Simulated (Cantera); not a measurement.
Reactions in the system Ba-H-O

Standard-state values (1 bar) from the NASA 1993 polynomials, evaluated with Cantera. Values are per mole of reaction as written; species without (g) are pure solids or liquids, kept so even where they would boil at 1 bar.

3 Ba(OH)2 = 3 H2(g) + 2 O3(g) + 3 Ba

```json
[
 {"T (K)": "300", "ΔH° (kJ)": "3122.4", "ΔS° (J/K)": "735.4", "ΔG° (kJ)": "2901.8", "log10 K": "-505.24", "condensed phases": "Ba(OH)2(s), Ba(s)"},
 {"T (K)": "1373", "ΔH° (kJ)": "2994.4", "ΔS° (J/K)": "549.8", "ΔG° (kJ)": "2239.5", "log10 K": "-85.20", "condensed phases": "Ba(OH)2(l), Ba(l)"},
 {"T (K)": "1473", "ΔH° (kJ)": "2985.3", "ΔS° (J/K)": "543.4", "ΔG° (kJ)": "2184.8", "log10 K": "-77.48", "condensed phases": "Ba(OH)2(l), Ba(l)"},
 {"T (K)": "1573", "ΔH° (kJ)": "2976.5", "ΔS° (J/K)": "537.7", "ΔG° (kJ)": "2130.8", "log10 K": "-70.76", "condensed phases": "Ba(OH)2(l), Ba(l)"},
 {"T (K)": "1673", "ΔH° (kJ)": "2968.2", "ΔS° (J/K)": "532.5", "ΔG° (kJ)": "2077.3", "log10 K": "-64.86", "condensed phases": "Ba(OH)2(l), Ba(l)"},
 {"T (K)": "1773", "ΔH° (kJ)": "2960.4", "ΔS° (J/K)": "528.0", "ΔG° (kJ)": "2024.2", "log10 K": "-59.64", "condensed phases": "Ba(OH)2(l), Ba(l)"},
 {"T (K)": "1873", "ΔH° (kJ)": "2953.1", "ΔS° (J/K)": "524.0", "ΔG° (kJ)": "1971.7", "log10 K": "-54.98", "condensed phases": "Ba(OH)2(l), Ba(l)"},
 {"T (K)": "1973", "ΔH° (kJ)": "2946.4", "ΔS° (J/K)": "520.5", "ΔG° (kJ)": "1919.4", "log10 K": "-50.82", "condensed phases": "Ba(OH)2(l), Ba(l)"},
 {"T (K)": "2073", "ΔH° (kJ)": "2940.2", "ΔS° (J/K)": "517.4", "ΔG° (kJ)": "1867.5", "log10 K": "-47.06", "condensed phases": "Ba(OH)2(l), Ba(l)"},
 {"T (K)": "2173", "ΔH° (kJ)": "2934.6", "ΔS° (J/K)": "514.8", "ΔG° (kJ)": "1815.9", "log10 K": "-43.65", "condensed phases": "Ba(OH)2(l), Ba(l)"},
 {"T (K)": "2273", "ΔH° (kJ)": "2929.5", "ΔS° (J/K)": "512.5", "ΔG° (kJ)": "1764.6", "log10 K": "-40.55", "condensed phases": "Ba(OH)2(l), Ba(l)"}
]
```
